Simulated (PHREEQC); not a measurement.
Part of a PHREEQC output (ion-association model, wateq4f.dat) (species under 1e-09 mol/kgw left out):

```
Initial solution 1.

-----------------------------Solution composition------------------------------

	Elements           Molality       Moles

	Br                3.241e-05   3.241e-05
	Ca                2.894e-03   2.894e-03
	Cl                3.808e-02   3.808e-02
	K                 3.836e-03   3.836e-03
	Mg                5.471e-03   5.471e-03
	Na                1.170e-01   1.170e-01
	O(0)              3.819e-05   3.819e-05
	Pb                2.688e-04   2.688e-04
	S(6)              1.103e-01   1.103e-01
	Zn                1.775e-05   1.775e-05

----------------------------Description of solution----------------------------

                                       pH  =   2.280
                                       pe  =   8.500
                        Activity of water  =   0.995
                 Ionic strength (mol/kgw)  =   2.546e-01
                       Mass of water (kg)  =   1.000e+00
                 Total alkalinity (eq/kg)  =  -2.176e-02
                       Temperature (°C)  =  25.00
                  Electrical balance (eq)  =  -9.889e-02
 Percent error, 100*(Cat-|An|)/(Cat+|An|)  = -28.67
                               Iterations  =   7
                                  Total H  = 1.110342e+02
                                  Total O  = 5.594763e+01

---------------------------------Redox couples---------------------------------

	Redox couple             pe  Eh (volts)

	O(-2)/O(0)          18.0676      1.0688

----------------------------Distribution of species----------------------------

                                               Log       Log       Log    mole V
   Species          Molality    Activity  Molality  Activity     Gamma  cm³/mol

   H+              6.657e-03   5.248e-03    -2.177    -2.280    -0.103      0.00
   H2O             5.551e+01   9.954e-01     1.744    -0.002     0.000     18.07
Br            3.241e-05
   Br-             3.239e-05   2.390e-05    -4.490    -4.622    -0.132     (0)
   PbBr+           2.518e-08   1.858e-08    -7.599    -7.731    -0.132     (0)
Ca            2.894e-03
   CaSO4           1.536e-03   1.629e-03    -2.814    -2.788     0.025     (0)
   Ca+2            1.290e-03   3.889e-04    -2.889    -3.410    -0.521     (0)
   CaHSO4+         6.787e-05   5.007e-05    -4.168    -4.300    -0.132     (0)
Cl            3.808e-02
   Cl-             3.806e-02   2.639e-02    -1.420    -1.579    -0.159     (0)
   PbCl+           1.880e-05   1.387e-05    -4.726    -4.858    -0.132     (0)
   PbCl2           5.471e-07   5.801e-07    -6.262    -6.237     0.025     (0)
   ZnCl+           1.658e-07   1.161e-07    -6.780    -6.935    -0.155     (0)
   PbCl3-          1.648e-08   1.216e-08    -7.783    -7.915    -0.132     (0)
   ZnCl2           3.025e-09   3.207e-09    -8.519    -8.494     0.025     (0)
K             3.836e-03
   K+              3.366e-03   2.334e-03    -2.473    -2.632    -0.159     (0)
   KSO4-           4.704e-04   3.441e-04    -3.327    -3.463    -0.136     (0)
Mg            5.471e-03
   MgSO4           3.291e-03   3.490e-03    -2.483    -2.457     0.025     (0)
   Mg+2            2.180e-03   7.093e-04    -2.662    -3.149    -0.488     (0)
Na            1.170e-01
   Na+             1.059e-01   7.747e-02    -0.975    -1.111    -0.136     (0)
   NaSO4-          1.114e-02   8.148e-03    -1.953    -2.089    -0.136     (0)
O(0)          3.819e-05
   O2              1.909e-05   2.025e-05    -4.719    -4.694     0.025     (0)
Pb            2.688e-04
   PbSO4           1.469e-04   1.558e-04    -3.833    -3.807     0.025     (0)
   Pb(SO4)2-2      5.793e-05   1.716e-05    -4.237    -4.765    -0.528     (0)
   Pb+2            4.457e-05   1.320e-05    -4.351    -4.879    -0.528     (0)
   PbCl+           1.880e-05   1.387e-05    -4.726    -4.858    -0.132     (0)
   PbCl2           5.471e-07   5.801e-07    -6.262    -6.237     0.025     (0)
   PbBr+           2.518e-08   1.858e-08    -7.599    -7.731    -0.132     (0)
   PbCl3-          1.648e-08   1.216e-08    -7.783    -7.915    -0.132     (0)
S(6)          1.103e-01
   SO4-2           7.852e-02   2.099e-02    -1.105    -1.678    -0.573     (0)
   HSO4-           1.504e-02   1.071e-02    -1.823    -1.970    -0.147     (0)
   NaSO4-          1.114e-02   8.148e-03    -1.953    -2.089    -0.136     (0)
   MgSO4           3.291e-03   3.490e-03    -2.483    -2.457     0.025     (0)
   CaSO4           1.536e-03   1.629e-03    -2.814    -2.788     0.025     (0)
   KSO4-           4.704e-04   3.441e-04    -3.327    -3.463    -0.136     (0)
   PbSO4           1.469e-04   1.558e-04    -3.833    -3.807     0.025     (0)
   CaHSO4+         6.787e-05   5.007e-05    -4.168    -4.300    -0.132     (0)
   Pb(SO4)2-2      5.793e-05   1.716e-05    -4.237    -4.765    -0.528     (0)
   ZnSO4           7.583e-06   8.041e-06    -5.120    -5.095     0.025     (0)
   Zn(SO4)2-2      4.630e-06   1.372e-06    -5.334    -5.863    -0.528     (0)
Zn            1.775e-05
   ZnSO4           7.583e-06   8.041e-06    -5.120    -5.095     0.025     (0)
   Zn+2            5.363e-06   1.634e-06    -5.271    -5.787    -0.516     (0)
   Zn(SO4)2-2      4.630e-06   1.372e-06    -5.334    -5.863    -0.528     (0)
   ZnCl+           1.658e-07   1.161e-07    -6.780    -6.935    -0.155     (0)
   ZnCl2           3.025e-09   3.207e-09    -8.519    -8.494     0.025     (0)

------------------------------Saturation indices-------------------------------

  Phase               SI** log IAP   log K(298 K,   1 atm)

  Anglesite         1.23     -6.56   -7.79  PbSO4
  Bianchite        -5.71     -7.48   -1.76  ZnSO4:6H2O
  Brucite         -15.43      1.41   16.84  Mg(OH)2
  Cotunnite        -3.27     -8.04   -4.77  PbCl2
  Epsomite         -2.70     -4.84   -2.14  MgSO4:7H2O
  Goslarite        -5.52     -7.48   -1.96  ZnSO4:7H2O
  Gypsum           -0.51     -5.09   -4.58  CaSO4:2H2O
  H2(g)           -21.56    -24.71   -3.15  H2
  H2O(g)           -1.51     -0.00    1.51  H2O
  Halite           -4.27     -2.69    1.58  NaCl
  Larnakite        -6.60     -6.88   -0.28  PbO:PbSO4
  Litharge        -13.04     -0.32   12.72  PbO
  Massicot        -13.23     -0.32   12.91  PbO
  Minium          -53.10     20.59   73.69  Pb3O4
  Mirabilite       -2.81     -3.92   -1.11  Na2SO4:10H2O
  O2(g)            -1.80     -4.69   -2.89  O2
  Pb(OH)2          -8.47     -0.32    8.15  Pb(OH)2
  Pb2O(OH)2       -26.84     -0.64   26.20  PbO:Pb(OH)2
  Pb2O3           -40.12     20.92   61.04  Pb2O3
  Pb3O2SO4        -17.60     -7.20   10.40  PbSO4:2PbO
  Pb4(OH)6SO4     -28.63     -7.53   21.10  Pb4(OH)6SO4
  Pb4O3SO4        -29.62     -7.52   22.10  PbSO4:3PbO
  PbMetal         -26.15    -21.88    4.27  Pb
  PbO:0.3H2O      -13.30     -0.32   12.98  PbO:0.33H2O
  Plattnerite     -28.06     21.24   49.30  PbO2
  Portlandite     -21.65      1.15   22.80  Ca(OH)2
  Thenardite       -3.72     -3.90   -0.18  Na2SO4
  Zincite(c)      -12.37     -1.23   11.14  ZnO
  Zincosite       -10.47     -7.46    3.01  ZnSO4
  Zn(OH)2-a       -13.68     -1.23   12.45  Zn(OH)2
  Zn(OH)2-b       -12.98     -1.23   11.75  Zn(OH)2
  Zn(OH)2-c       -13.43     -1.23   12.20  Zn(OH)2
  Zn(OH)2-e       -12.73     -1.23   11.50  Zn(OH)2
  Zn(OH)2-g       -12.94     -1.23   11.71  Zn(OH)2
  Zn2(OH)2SO4     -16.20     -8.70    7.50  Zn2(OH)2SO4
  Zn2(OH)3Cl      -21.52     -6.32   15.20  Zn2(OH)3Cl
  Zn3O(SO4)2      -35.18    -16.16   19.02  ZnO:2ZnSO4
  Zn4(OH)6SO4     -39.56    -11.16   28.40  Zn4(OH)6SO4
  Zn5(OH)8Cl2     -52.37    -13.87   38.50  Zn5(OH)8Cl2
  ZnBr2:2H2O      -20.24    -15.03    5.21  ZnBr2:2H2O
  ZnCl2           -15.97     -8.94    7.03  ZnCl2
  ZnMetal         -48.54    -22.79   25.76  Zn
  ZnO(a)          -12.54     -1.23   11.31  ZnO
  ZnSO4:H2O        -6.90     -7.47   -0.57  ZnSO4:H2O

**For a gas, SI = log10(fugacity). Fugacity = pressure * phi / 1 atm.
  For ideal gases, phi = 1.
```

Problem. What share of the Na does its main species hold, and what mean charge does dissolved Na carry?

Solution. Na+ holds 90 % of the Na; over all its species the charge per Na is 0.81.

No solid was allowed to form. Examples of supersaturated solids here: Anglesite. Others may be too. Complexes and solids missing from the database can't appear. Rows of some solids may be left out of the saturation table.
